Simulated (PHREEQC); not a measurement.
Solution (25 °C): 0.0044 mol/kgw NH3 and 4.9e-07 mol/kgw H4SiO4. Closed to the air; pH follows from the charge balance.

Equilibrium calculation in PHREEQC: ion-association model, wateq4f.dat.

### Question
Give the saturation index SI = log(IAP/K) of Quartz (SiO2), SiO2(a) (SiO2), Chalcedony (SiO2), before anything precipitates. Which could form?

### Answer
Quartz -3.03; SiO2(a) -4.30; Chalcedony -3.46. All of them are undersaturated. (pH 10.43.)
